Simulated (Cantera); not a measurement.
What does this Cantera script print?

```python
import numpy as np
import cantera as ct

gas_names = """
    NO2 N2O NO O3 N2 VO2
""".split()
cond_names = """
    VN(s) VO(s) VO(L) V(cr) V(L)
""".split()


# ... load() reads the species with a 1 bar reference pressure and builds the phases ...
species = {s.name: s for s in load("nasa_gas.yaml", gas_names) + load("nasa_condensed.yaml", cond_names)}
# Each term lists the table entries of one substance; the one whose range holds T is used.
reactions = {
    'VN + NO2(g) = VO + N2O(g)':
        [(-1, ['VN(s)']), (-1, ['NO2']), (1, ['VO(s)', 'VO(L)']), (1, ['N2O'])],
    '3 V + 3 NO(g) = 3 VN + O3(g)':
        [(-3, ['V(cr)', 'V(L)']), (-3, ['NO']), (3, ['VN(s)']), (1, ['O3'])],
    'N2O(g) + VO = N2(g) + VO2(g)':
        [(-1, ['N2O']), (-1, ['VO(s)', 'VO(L)']), (1, ['N2']), (1, ['VO2'])],
}


def pick(names, T):
    return next(species[n] for n in names if species[n].thermo.min_temp <= T <= species[n].thermo.max_temp)


results = []
for label, terms in reactions.items():
    print(label)
    print("     T/K   dH/kJ  dS/(J/K)   dG/kJ   log10 K")
    for T in [1223, 1273, 1323, 1373, 1423, 1473, 1523, 1573, 1623]:
        used = [(nu, pick(names, T)) for nu, names in terms]
        dH = sum(nu * s.thermo.h(T) for nu, s in used) / 1e6
        dS = sum(nu * s.thermo.s(T) for nu, s in used) / 1e3
        dG = dH - T * dS / 1e3
        logK = -dG * 1e6 / (ct.gas_constant * T * np.log(10))
        results.append((label, T, dH, dS, dG, logK, [s.name for _, s in used]))
        print(f"{T:8g} {dH:8.1f} {dS:8.1f} {dG:8.1f} {logK:8.2f}")
```

Output:

```
VN + NO2(g) = VO + N2O(g)
     T/K   dH/kJ  dS/(J/K)   dG/kJ   log10 K
    1223   -159.4     -6.6   -151.3     6.46
    1273   -158.8     -6.1   -151.0     6.20
    1323   -158.3     -5.7   -150.7     5.95
    1373   -157.7     -5.3   -150.5     5.72
    1423   -157.2     -4.9   -150.2     5.51
    1473   -156.6     -4.5   -150.0     5.32
    1523   -156.0     -4.1   -149.7     5.14
    1573   -155.4     -3.7   -149.6     4.97
    1623   -154.7     -3.3   -149.4     4.81
3 V + 3 NO(g) = 3 VN + O3(g)
     T/K   dH/kJ  dS/(J/K)   dG/kJ   log10 K
    1223   -766.6   -347.6   -341.5    14.59
    1273   -765.4   -346.6   -324.2    13.30
    1323   -764.2   -345.7   -306.9    12.12
    1373   -763.0   -344.8   -289.6    11.02
    1423   -761.8   -343.9   -272.4    10.00
    1473   -760.6   -343.1   -255.2     9.05
    1523   -759.4   -342.3   -238.1     8.17
    1573   -758.2   -341.5   -221.0     7.34
    1623   -756.9   -340.7   -203.9     6.56
N2O(g) + VO = N2(g) + VO2(g)
     T/K   dH/kJ  dS/(J/K)   dG/kJ   log10 K
    1223     96.7    169.1   -110.0     4.70
    1273     95.1    167.8   -118.5     4.86
    1323     93.5    166.5   -126.8     5.01
    1373     91.9    165.3   -135.1     5.14
    1423     90.2    164.1   -143.4     5.26
    1473     88.4    162.9   -151.5     5.37
    1523     86.6    161.7   -159.6     5.48
    1573     84.8    160.5   -167.7     5.57
    1623     83.0    159.4   -175.7     5.65
```

Cantera with NASA thermochemical tables; ideal gases at 1 bar, condensed phases pure. VN, VO: taken at fixed stoichiometry. Condensed species are held in their standard states even where they would react or evaporate.
